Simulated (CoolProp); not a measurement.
CHF3 (R23) at 293.15 K and 6.14 MPa flows at 0.14 m/s in a round tube of 20 mm bore and 1.5 µm roughness, fully developed (64/Re and Nu = 3.66 if laminar; Colebrook and Gnielinski if turbulent). Each further row changes one setting.

Model: reference Helmholtz-energy equation of state, Penoncello 2003, in CoolProp.

```tsv
case	Reynolds number	Darcy friction factor	pressure drop (Pa/m)	heat-transfer coefficient (W/(m² K))	mass flow (kg/h)
as stated	35200	…	10.4	511	…
velocity 0.28 m/s	70400	…	…	915	293
diameter 40 mm	70400	0.0195	…	454	587
```

Q: Complete the blanks.

A: 
- as stated, Darcy friction factor: 0.0228
- as stated, mass flow (kg/h): 147
- velocity 0.28 m/s, Darcy friction factor: 0.0197
- velocity 0.28 m/s, pressure drop (Pa/m): 35.8
- diameter 40 mm, pressure drop (Pa/m): 4.44

Viscosity comes from a separate model (Shan 2000). Thermal conductivity comes from a separate model (Shan 2000).
